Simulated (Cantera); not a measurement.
A closed system holds: 1 mol SiF4, 0.61 mol H2O, 150 mol N2.

Method: chemical equilibrium by Gibbs-energy minimisation in Cantera with the NASA 1993 tables (ideal gas, pure condensed phases). Candidate condensed phases: H2O, Si, SiO2, Si2N2O, Si3N4; 58 gas species. The tables' values for SiF2, SiF3 are old estimates. The tables hold silica as quartz up to 1696 K and as liquid above; real silica turns to tridymite and cristobalite and melts near 1996 K. Gases not in the tables: Si(OH)4. Equilibrium is a limit: real reactors are often held back by kinetics, nucleation or transport.

Stable condensed phases, one row left out:

```
T in K \ P in Pa
              5     17     59    210    710   2400   8400  29000 100000
   1925       A      A      A      B      B      B      B      B      B
   1825       A      A      B      B      B      B      B      B      B
   1625       B      B      B      B      B      B      B      B      B
   1525       B      B      B      B      B      B      B      B      B
   1425       B      B      B      B      B      B      B      B      B
   1325       B      B      B      B      B      B      B      B      B
   1225       B      B      B      B      B      B      B      B      B
   1125       B      B      B      B      B      B      B      B      B
   1025       B      B      B      B      B      B      B      B      B
    925       B      B      B      B      B      B      B      B      B
    825       B      B      B      B      B      B      B      B      B
```

A: gas only; B: SiO2.

Q: Give the row for 1725 K.

A: 5: SiO2; 17: SiO2; 59: SiO2; 210: SiO2; 710: SiO2; 2400: SiO2; 8400: SiO2; 29000: SiO2; 100000: SiO2.
